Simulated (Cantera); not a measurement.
Input: 1 mol SiC, 0.34 mol CO2, 3.5 mol N2, held at 0.0218 Torr.

Method: chemical equilibrium by Gibbs-energy minimisation in Cantera with the NASA 1993 tables (ideal gas, pure condensed phases). Candidate condensed phases: C, Si, SiC, SiO2, Si2N2O, Si3N4; 34 gas species. N2 is the only nitrogen source here; it is nearly inert below about 1500 K, so the nitride shown seldom forms there in practice. Mutual solubility and eutectic melting of coexisting phases are not modelled. Kinetics and transport are ignored. All values below are at 1350 K.

Base state: N2 0.856, CO 0.142, SiO 0.00234 (mole fractions); condensed: SiC(s) + Si2N2O(s).

Task: What changes in the equilibrium state with this change: CO2 from 0.34 to 0.015 mol?

Result: 
| species | before | after |
|---|---|---|
| N2 | 0.856 | 0.992 |
| CO | 0.142 | 0.00684 |
| SiO | 0.00234 | 0.000772 |
| SiC(s), mol | 0.776 | 0.991 |
| Si2N2O(s), mol | 0.107 | 0.00319 |

Task: What changes in the equilibrium state with this change: SiC replaced by Si3N4?

Result: 
```tsv
species	before	after
N2	0.856	1.000
SiO	0.00234	0.000202
CO	0.142	0.000125
SiC(s), mol	0.776	0.340
Si2N2O(s), mol	0.107	0.679
Si3N4(s), mol	0	0.434
```

Task: What changes in the equilibrium state with this change: CO2 from 0.34 to 2.7 mol?

Result: 
```json
[
 {"species": "CO", "before": "0.142", "after": "0.496"},
 {"species": "N2", "before": "0.856", "after": "0.468"},
 {"species": "SiO", "before": "0.00234", "after": "0.0365"},
 {"species": "SiC(s), mol", "before": "0.776", "after": "0"},
 {"species": "Si2N2O(s), mol", "before": "0.107", "after": "0.00927"},
 {"species": "SiO2(β-quartz), mol", "before": "0", "after": "0.709"}
]
```
The tables hold silica as quartz up to 1696 K and as liquid above; real silica turns to tridymite and cristobalite and melts near 1996 K.
